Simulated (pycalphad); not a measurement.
## Freezing of Si-Cu alloys with rising Cu

CALPHAD calculation (pycalphad, COST 507 light-alloy database (1999)), 1 atm. These are 1990s assessments: newer ones move some temperatures and phases. Phase fractions are per mole of atoms.

Scheil-Gulliver runs (no diffusion in the solid, steps of 4 K) beside full equilibrium.

```
alloy              liquidus (K)  Scheil, half solid (K)  Scheil, 80 % solid (K)  Scheil, invariant end (K)  liquid left at that end  equilibrium solidus (K)
-----------------  ------------  ----------------------  ----------------------  -------------------------  -----------------------  -----------------------
Si-20.05Cu (at.%)          1565                    1420    at the invariant end                       1074                     0.29                     1074
Si-40.1Cu (at.%)           1420    at the invariant end    at the invariant end                       1074                     0.58                     1074
Si-60.15Cu (at.%)          1233    at the invariant end    at the invariant end                       1074                     0.87                     1074
```
